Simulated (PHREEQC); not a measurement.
Make-up at 55 °C: 0.0072 mol/kgw HNO3, 0.0029 mol/kgw FeCl3 and 0.12 mol/kgw MnSO4. Closed to the air; pH follows from the charge balance.

Computed with PHREEQC (ion-association model, phreeqc.dat).

Problem. Give the saturation index SI = log(IAP/K) of Hematite (Fe2O3), Goethite (FeOOH), before anything precipitates. Which could form?

Solution. Hematite +12.23; Goethite +5.05. Supersaturated: Hematite, Goethite. (pH 2.79.)

At this temperature some constants are extrapolated from 25 °C, and those without enthalpy data are left unchanged.
